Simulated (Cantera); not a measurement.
Input (Python, Cantera):

```python
import numpy as np
import cantera as ct

gas = ct.Solution("gri30.yaml")
gas.TPX = 1200, 680000, {'C2H4': 1, 'O2': 2.14, 'N2': 8.06}
reactor = ct.IdealGasReactor(gas, energy="on", clone=False)
net = ct.ReactorNet([reactor])
net.rtol, net.atol = 1e-08, 1e-16
show = ['C2H4', 'O2', 'H', 'CH3', 'CO2', 'H2']
times = np.geomspace(1e-06, 9, 12)

steps = ct.SolutionArray(gas, extra=["t"])
rows = []
print(f"{'t/s':>10s}{'T/K':>9s}{'P/Pa':>11s}" + "".join(f"{s:>11s}" for s in show))
for t in times:
    while net.time < t:
        t_next = net.step()
        steps.append(gas.state, t=t_next)
    rows.append([np.interp(t, steps.t, y) for y in (steps.T, steps.P, *steps(*show).X.T)])
    print(f"{t:10.3e}{rows[-1][0]:9.1f}{rows[-1][1]:11.4g}" + "".join(f"{x:11.3e}" for x in rows[-1][2:]))
rate = np.gradient(steps.T, steps.t)
print("integrator steps:", len(steps.t))
if steps.T.max() > steps.T[0] + 200:
    print(f"time of steepest temperature rise: {steps.t[rate.argmax()]:.4e} s")
gas.TPX = 1200, 680000, {'C2H4': 1, 'O2': 2.14, 'N2': 8.06}
gas.equilibrate("UV")
print(f"equilibrium (UV): T = {gas.T:.1f} K  " + "  ".join(f"{s} {gas[s].X[0]:.3e}" for s in show))
```

Output:

```
       t/s      T/K       P/Pa       C2H4         O2          H        CH3        CO2         H2
 1.000e-06   1200.0    6.8e+05  8.929e-02  1.911e-01  1.729e-13  7.181e-13  1.836e-19  1.776e-09
 4.287e-06   1200.0    6.8e+05  8.929e-02  1.911e-01  2.496e-13  4.490e-12  7.378e-18  7.615e-09
 1.838e-05   1200.0    6.8e+05  8.929e-02  1.911e-01  3.833e-13  2.179e-11  2.185e-16  3.265e-08
 7.882e-05   1200.0    6.8e+05  8.929e-02  1.911e-01  1.132e-12  1.098e-10  8.152e-15  1.401e-07
 3.379e-04   1200.0    6.8e+05  8.929e-02  1.911e-01  2.072e-11  2.134e-09  8.868e-13  6.054e-07
 1.449e-03   3157.2  1.965e+06  7.462e-18  2.624e-03  1.097e-02  3.484e-11  4.605e-02  3.731e-02
 6.212e-03   3157.2  1.965e+06  7.462e-18  2.624e-03  1.097e-02  3.484e-11  4.605e-02  3.731e-02
 2.663e-02   3157.2  1.965e+06  7.462e-18  2.624e-03  1.097e-02  3.484e-11  4.605e-02  3.731e-02
 1.142e-01   3157.2  1.965e+06  7.462e-18  2.624e-03  1.097e-02  3.484e-11  4.605e-02  3.731e-02
 4.896e-01   3157.2  1.965e+06  7.462e-18  2.624e-03  1.097e-02  3.484e-11  4.605e-02  3.731e-02
 2.099e+00   3157.2  1.965e+06  7.462e-18  2.624e-03  1.097e-02  3.484e-11  4.605e-02  3.731e-02
 9.000e+00   3157.2  1.965e+06  7.462e-18  2.624e-03  1.097e-02  3.484e-11  4.605e-02  3.731e-02
integrator steps: 1856
time of steepest temperature rise: 8.5783e-04 s
equilibrium (UV): T = 3157.2 K  C2H4 7.900e-18  O2 2.624e-03  H 1.097e-02  CH3 4.119e-11  CO2 4.605e-02  H2 3.731e-02
```

Model: GRI-Mech 3.0 (53 species, 325 reactions), integrated in Cantera. GRI-Mech 3.0 was tuned for natural gas; its chemistry of ethylene as a main component is partial and can be far from experiment. Above 3000 K some thermodynamic fits are extrapolated.
